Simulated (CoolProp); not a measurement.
A simple Rankine cycle with R1234ze(Z): condensing at 328.15 K, boiler at 2.96 MPa, turbine inlet 439 K, turbine efficiency 0.85, pump efficiency 0.8, no recuperator. Each further row changes one setting.

Model: reference Helmholtz-energy equation of state, Akasaka 2019, in CoolProp.

```
case                             thermal efficiency (%)  net work (kJ/kg)  heat in (kJ/kg)  turbine exit temperature (K)  volume ratio over the turbine
-------------------------------  ----------------------  ----------------  ---------------  ----------------------------  -----------------------------
as stated                                          13.2              34.6              262                         368.7                           7.66
condensing temperature 320.15 K                    14.4              39.3              273                             …                           9.60
boiler pressure 2.07 MPa                           11.4              31.7              278                         387.6                              …
turbine efficiency 0.75                            11.6                 …              262                         373.0                           7.78
```

Problem. Complete the blanks.

Solution. 
- condensing temperature 320.15 K, turbine exit temperature (K): 362.2
- boiler pressure 2.07 MPa, volume ratio over the turbine: 4.84
- turbine efficiency 0.75, net work (kJ/kg): 30.2
